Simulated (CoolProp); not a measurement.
R1234yf at 298.15 K and 0.526 MPa flows at 0.056 m/s in a round tube of 100 mm bore and 0.25 µm roughness, fully developed (64/Re and Nu = 3.66 if laminar; Colebrook and Gnielinski if turbulent). Each further row changes one setting.

The numbers come from the reference Helmholtz-energy equation of state, Lemmon 2022 in CoolProp.

| case | Reynolds number | Darcy friction factor | pressure drop (Pa/m) | heat-transfer coefficient (W/(m² K)) | mass flow (kg/h) |
|---|---|---|---|---|---|
| as stated | 12400 | 0.0292 | 0.0127 | 5.45 | 43.8 |
| velocity 0.112 m/s | 24900 | 0.0246 | 0.0426 | 9.53 | 87.7 |
| diameter 200 mm | 24900 | 0.0246 | 0.00533 | 4.76 | 175 |

Viscosity comes from a separate model (Bell 2016), an estimate that may be off by 10 % or more. Thermal conductivity comes from a separate model (Perkins 2011).
